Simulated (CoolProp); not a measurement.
The fluid at 388.97 K and 0.751 MPa is compressed adiabatically to 1.35 MPa with isentropic efficiency 0.8. The same conditions are run with several fluids, on thermodynamics alone (safety and materials aside).

Values from CoolProp's reference Helmholtz-energy equation of state of each fluid (R236EA: Rui 2013; CHF3 (R23): Penoncello 2003; cyclopropane: Polt 1992; R13: Platzer 1990). The equations of Platzer and Polt are older, rougher fits.

Q: Rank R236EA, CHF3 (R23), cyclopropane, R13 by work (kJ/kg), highest first.

A: cyclopropane (54.6), CHF3 (R23) (34.4), R13 (22.7), R236EA (13.9)

| fluid | final temperature (K) | final density (kg/m³) |
|---|---|---|
| R236EA | 408.3 | 71.8 |
| CHF3 (R23) | 430.0 | 27.2 |
| cyclopropane | 421.8 | 17.5 |
| R13 | 421.6 | 41.7 |
